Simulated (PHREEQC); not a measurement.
Make-up at 25 °C: 1.4 mol KCl and 0.13 mol NaCl per kg of water. Closed to the air; pH follows from the charge balance.

Model: Pitzer model, pitzer.dat, run in PHREEQC.

Q: Give the saturation index SI = log(IAP/K) of Halite (NaCl), Sylvite (KCl), before anything precipitates. Which could form?

A: Halite -2.71; Sylvite -1.04. All of them are undersaturated.

A positive SI says that a solid can form, not how fast.
